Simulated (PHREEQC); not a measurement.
0.25 g of hydrous ferric oxide (600 m²/g; 0.2 weak and 0.005 strong sites per Fe, Dzombak-Morel constants, diffuse double layer) in 1 kg of water with 0.05 mol/kgw of an inert sodium salt and 0.001 mol/kgw CdCl2, at 25 °C; the pH is set by adding NaOH or the inert anion's acid. Oxygen is held at 0.21 atm. No CO2 enters from the air. Precipitation was switched off in this run.

All values are PHREEQC results (ion-association model, wateq4f.dat), not measurements.

```json
[
 {"pH": "3", "Cd sorbed (%)": "0.0", "surface charge σ (C/m²)": "0.358", "surface potential ψ (mV)": "168"},
 {"pH": "3.67", "Cd sorbed (%)": "0.0", "surface charge σ (C/m²)": "0.325", "surface potential ψ (mV)": "163"},
 {"pH": "4.33", "Cd sorbed (%)": "0.0", "surface charge σ (C/m²)": "0.261", "surface potential ψ (mV)": "152"},
 {"pH": "5", "Cd sorbed (%)": "0.3", "surface charge σ (C/m²)": "0.184", "surface potential ψ (mV)": "134"},
 {"pH": "5.67", "Cd sorbed (%)": "1.3", "surface charge σ (C/m²)": "0.119", "surface potential ψ (mV)": "112"},
 {"pH": "6.33", "Cd sorbed (%)": "2.7", "surface charge σ (C/m²)": "0.073", "surface potential ψ (mV)": "88"},
 {"pH": "7", "Cd sorbed (%)": "11.0", "surface charge σ (C/m²)": "0.052", "surface potential ψ (mV)": "73"},
 {"pH": "7.67", "Cd sorbed (%)": "23.0", "surface charge σ (C/m²)": "0.050", "surface potential ψ (mV)": "71"},
 {"pH": "8.33", "Cd sorbed (%)": "29.7", "surface charge σ (C/m²)": "0.049", "surface potential ψ (mV)": "70"},
 {"pH": "9", "Cd sorbed (%)": "31.9", "surface charge σ (C/m²)": "0.048", "surface potential ψ (mV)": "69"},
 {"pH": "9.67", "Cd sorbed (%)": "32.1", "surface charge σ (C/m²)": "0.045", "surface potential ψ (mV)": "67"},
 {"pH": "10.33", "Cd sorbed (%)": "31.5", "surface charge σ (C/m²)": "0.035", "surface potential ψ (mV)": "56"},
 {"pH": "11", "Cd sorbed (%)": "30.1", "surface charge σ (C/m²)": "0.017", "surface potential ψ (mV)": "31"}
]
```

Along this series the solution becomes supersaturated in solids that the run did not let form, among them Cd(OH)2. Complexes and solids missing from the database can't appear. The oxide is taken as insoluble; below pH 4 it would dissolve.
